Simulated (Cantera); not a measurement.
Standard-state values (1 bar) from the NASA 1993 polynomials, evaluated with Cantera. Values are per mole of reaction as written; species without (g) are pure solids or liquids, kept so even where they would boil at 1 bar.

Question: Between 300 and 1873 K, where is each reaction favourable under standard conditions?
- O3(g) + 6 Li = 3 Li2O
- 4 Li + NO2(g) = 2 Li2O + N(g)

Answer: 
- O3(g) + 6 Li = 3 Li2O: ΔG° is -1848 kJ at 300 K and -1322 kJ at 1873 K; it stays negative (K > 1). ΔH° is -1737 kJ and ΔS° -221 J/K at 1873 K.
- 4 Li + NO2(g) = 2 Li2O + N(g): ΔG° is -721 kJ at 300 K and -498 kJ at 1873 K; it stays negative (K > 1). ΔH° is -616 kJ and ΔS° -63 J/K at 1873 K.
